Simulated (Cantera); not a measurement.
An adiabatic, constant-volume homogeneous reactor starts with C₃H₈ : O₂ : N₂ = 1 : 4.17 : 15.7 (molar parts), equivalence ratio 1.2, at 1298 K and 0.306 atm. Integrator tolerance rtol = 1e-08.

Detailed kinetics in Cantera: GRI-Mech 3.0 (53 species, 325 reactions). GRI-Mech 3.0 was tuned for natural gas; its chemistry of propane as a main component is partial and can be far from experiment.

Question: What does this change do: 1.7 parts H2 added?

Answer: 
| quantity | before | after |
|---|---|---|
| time of steepest temperature rise | 1.69 ms | 1.07 ms |
| temperature at 8.00 s | 2818 K | 2828 K |
| equilibrium temperature | 2818 K | 2828 K |
| x(C₃H₈) at 8.00 s | <1e-12 (gas-phase equilibrium <1e-12) | <1e-12 (gas-phase equilibrium <1e-12) |
| x(O₂) at 8.00 s | 0.0117 (gas-phase equilibrium 0.0117) | 0.00459 (gas-phase equilibrium 0.00459) |
| x(CH₂CO) at 8.00 s | <1e-12 (gas-phase equilibrium <1e-12) | <1e-12 (gas-phase equilibrium <1e-12) |
| x(H₂O₂) at 8.00 s | 1.48e-7 (gas-phase equilibrium 1.48e-7) | 1.12e-7 (gas-phase equilibrium 1.12e-7) |
| x(O) at 8.00 s | 0.00727 (gas-phase equilibrium 0.00727) | 0.00474 (gas-phase equilibrium 0.00474) |
| x(HO₂) at 8.00 s | 3.51e-6 (gas-phase equilibrium 3.51e-6) | 1.94e-6 (gas-phase equilibrium 1.94e-6) |
